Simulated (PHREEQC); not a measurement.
Consider water at 78 °C with 0.3 mol H3PO4, 0.16 mol NaF and 0.13 mol KCl per kg of water. Closed to the air; pH follows from the charge balance.

Computed with PHREEQC (ion-association model, phreeqc.dat).

Problem. Give the saturation index SI = log(IAP/K) of Halite (NaCl), Sylvite (KCl), before anything precipitates. Which could form?

Solution. Halite -3.62; Sylvite -3.26. All of them are undersaturated. (pH 2.23.)

Constants without temperature data keep their 25 °C values here.
